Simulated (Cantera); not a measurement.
Input (Python, Cantera) and output of one run.

```python
import numpy as np
import cantera as ct

gas_names = """
    O2 S2
""".split()
cond_names = """
    Fe(a) FeO(s) FeS(c) FeSO4(s) FeS2(s) Fe2O3(s) Fe2S3O12(s) Fe3O4(s)
""".split()


def load(file, names, dense=False):
    # The tables refer to 1 bar. Condensed volumes are neglected.
    table = {s.name: s for s in ct.Species.list_from_file(file)}
    out = []
    for n in names:
        d = dict(table[n].input_data)
        d["thermo"] = dict(d["thermo"], **{"reference-pressure": 1e5})
        if dense:
            d["equation-of-state"] = {"model": "constant-volume", "density": "1e6 g/cm^3"}
        out.append(ct.Species.from_dict(d))
    return out


species = {s.name: s for s in load("nasa_gas.yaml", gas_names) + load("nasa_condensed.yaml", cond_names)}
T = 900
g = {n: (s.thermo.h(T) - T * s.thermo.s(T)) / (ct.gas_constant * T * np.log(10)) for n, s in species.items()}
valid = cond_names  # the entries whose range holds T


def stable(la, lb):
    # potentials (over RT ln 10) of the two non-metals from log10 p(O2) and log10 p(S2) in bar
    mu = {}
    mu["O"] = (g["O2"] + la) / 2
    mu["S"] = (g["S2"] + lb) / 2
    cost = {}
    for n in valid:
        c = species[n].composition
        cost[n] = (g[n] - sum(c.get(e, 0) * m for e, m in mu.items())) / c["Fe"]
    return min(cost, key=cost.get)


results = []
for lb in [1, -1.6, -4.3, -6.9, -9.5, -12.2, -14.8, -17.5, -20.1, -22.7, -25.4, -28]:
    row = [stable(la, lb) for la in [-42, -39.8, -37.6, -35.4, -33.2, -30.9, -28.7, -26.5, -24.3, -22.1, -19.9, -17.7, -15.5, -13.3, -11.1, -8.8, -6.6, -4.4, -2.2, 0]]
    results.append(row)
    print(f"{lb:6.1f}  " + " ".join(f"{valid.index(n):x}" for n in row))
print("key: " + ", ".join(f"{i:x} {n}" for i, n in enumerate(valid)))
```

Result:

```
   1.0  4 4 4 4 4 4 4 4 4 4 4 4 4 3 6 6 6 6 6 6
  -1.6  4 4 4 4 4 4 4 4 4 4 4 4 7 3 3 6 6 6 6 6
  -4.3  2 2 2 2 2 2 2 2 2 2 2 7 7 7 3 6 6 6 6 6
  -6.9  2 2 2 2 2 2 2 2 2 2 7 7 7 7 3 6 6 6 6 6
  -9.5  2 2 2 2 2 2 2 2 2 1 7 7 7 7 5 3 6 6 6 6
 -12.2  0 0 0 0 0 0 0 0 1 1 7 7 7 7 5 3 6 6 6 6
 -14.8  0 0 0 0 0 0 0 0 1 1 7 7 7 7 5 3 6 6 6 6
 -17.5  0 0 0 0 0 0 0 0 1 1 7 7 7 7 5 5 3 6 6 6
 -20.1  0 0 0 0 0 0 0 0 1 1 7 7 7 7 5 5 3 6 6 6
 -22.7  0 0 0 0 0 0 0 0 1 1 7 7 7 7 5 5 5 6 6 6
 -25.4  0 0 0 0 0 0 0 0 1 1 7 7 7 7 5 5 5 6 6 6
 -28.0  0 0 0 0 0 0 0 0 1 1 7 7 7 7 5 5 5 5 6 6
key: 0 Fe(a), 1 FeO(s), 2 FeS(c), 3 FeSO4(s), 4 FeS2(s), 5 Fe2O3(s), 6 Fe2S3O12(s), 7 Fe3O4(s)
```

Cantera with NASA thermochemical tables; ideal gases at 1 bar, condensed phases pure. FeO, FeS: taken at fixed stoichiometry. Part of the grid cannot be reached: there another gas would pass 10 bar, or a non-metal would condense.
